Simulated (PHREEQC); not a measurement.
A solution holds 0.0031 mol HF, 0.025 mol H2SiF6, 0.0046 mol H3PO4 and 0.0018 mol HNO3 per kg of water, at 20 °C. Closed to the air; pH follows from the charge balance.

The numbers come from PHREEQC with the ion-association model, phreeqc.dat.

### Question
Give the saturation index SI = log(IAP/K) of Quartz (SiO2), Chalcedony (SiO2), SiO2(a) (SiO2), before anything precipitates. Which could form?

### Answer
Quartz +0.84; Chalcedony +0.39; SiO2(a) -0.46. Supersaturated: Quartz, Chalcedony. (pH 1.36.)

SiF6-2 is the database's only silicon fluoride.
